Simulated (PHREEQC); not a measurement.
Dissolve 0.17 mol/kgw HCl, 0.00011 mol/kgw MnSO4 and 0.0013 mol/kgw Fe2(SO4)3 at 25 °C. Closed to the air; pH follows from the charge balance.

The numbers come from PHREEQC with the ion-association model, wateq4f.dat.

Q: Give the saturation index SI = log(IAP/K) of Hematite (Fe2O3), Goethite (FeOOH), before anything precipitates. Which could form?

A: Hematite +1.23; Goethite -0.39. Supersaturated: Hematite. (pH 0.87.)
